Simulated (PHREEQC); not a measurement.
0.48 mol of Quartz (SiO2) reacts with 1 kg of water holding 0.066 mol/kgw KCl at 25 °C by the database's rate law, with 0.45 m² per mol, salt factor 1. O2 is buffered at 0.21 atm. CO2 from the air is kept out. Precipitation was switched off in this run.

Base run: PHREEQC, ion-association model, phreeqc.dat. Each further column changes one thing. The table gives dissolved Si (mol/kgw).

| time (s) | base | surface area ten times larger | temperature from 25 to 40 °C |
|---|---|---|---|
| 1880000 | 8.23e-9 | 8.22e-8 | 4.68e-8 |
| 5620000 | 2.47e-8 | 2.46e-7 | 1.40e-7 |
| 1.12e7 | 4.94e-8 | 4.92e-7 | 2.81e-7 |
| 1.69e7 | 7.41e-8 | 7.38e-7 | 4.21e-7 |
| 2.06e7 | 9.05e-8 | 9.01e-7 | 5.14e-7 |
| 2.44e7 | 1.07e-7 | 1.06e-6 | 6.08e-7 |
| 3.00e7 | 1.32e-7 | 1.31e-6 | 7.47e-7 |

 At this temperature some constants are extrapolated from 25 °C, and those without enthalpy data are left unchanged.
